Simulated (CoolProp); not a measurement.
The fluid at 298.15 K and 0.628 MPa flows at 1.3 m/s in a round tube of 6 mm bore and 0.25 µm roughness, fully developed (64/Re and Nu = 3.66 if laminar; Colebrook and Gnielinski if turbulent). The same conditions are run with several fluids, on thermodynamics alone (safety and materials aside).

Values from CoolProp's reference Helmholtz-energy equation of state of each fluid (R407C: Lemmon 2003; CHF3 (R23): Penoncello 2003; R410A: Lemmon 2003; R13: Platzer 1990; R507A: Lemmon 2003). The equations of Platzer and Polt are older, rougher fits. Blends and air are pseudo-pure fits.

```tsv
fluid	Reynolds number	Darcy friction factor	pressure drop (Pa/m)	heat-transfer coefficient (W/(m² K))	mass flow (kg/h)
R407C	15500	0.0277	[?]	107	3.24
CHF3 (R23)	9730	0.0312	81.9	73.8	2.47
R410A	12000	0.0295	83.6	[?]	2.66
R13	15200	[?]	[?]	[?]	3.72
R507A	17800	0.0267	[?]	121	3.72
```

### Question
Fill in the missing entries.

### Answer

- R407C, pressure drop (Pa/m): 95.4
- R410A, heat-transfer coefficient (W/(m² K)): 88.3
- R13, Darcy friction factor: 0.0278
- R13, pressure drop (Pa/m): 110
- R13, heat-transfer coefficient (W/(m² K)): 91.1
- R507A, pressure drop (Pa/m): 106

Transport values come from each fluid's own correlations; those of R13 are estimates that may be off by 10 % or more.
